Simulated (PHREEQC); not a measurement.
Predominance of S at 10 °C: total S 6e-06 mol/kgw, in an inert sodium salt; pH is set by adding NaOH or an inert acid, and the ionic strength runs from 0.0010 to 0.12 mol/kgw over the map. No CO2 enters from the air. The second axis is pe, inside the stability field of water, with full redox equilibrium. Only these solids could form: Mirabilite, Sulfur. The polysulfide entries of wateq4f.dat were taken out for this run. Each point names the form that holds most of the S.

The numbers come from PHREEQC with the ion-association model, wateq4f.dat.

### Question
Which form predominates at each of these points? (1) pH 5, pe -2.5 (Eh -0.14 V); (2) pH 10, pe -8.5 (Eh -0.48 V); (3) pH 3, pe 3.5 (Eh 0.20 V); (4) pH 1, pe 2 (Eh 0.11 V); (5) pH 7, pe 6.5 (Eh 0.37 V).

### Answer
(1) H2S (aq); (2) HS-; (3) SO4-2; (4) H2S (aq); (5) SO4-2.

Phases and species missing from the database can't appear, and slow reactions may keep a real system off this map. Away from 25 °C the constants follow the database's enthalpies or fits; those with neither stay at their 25 °C values.
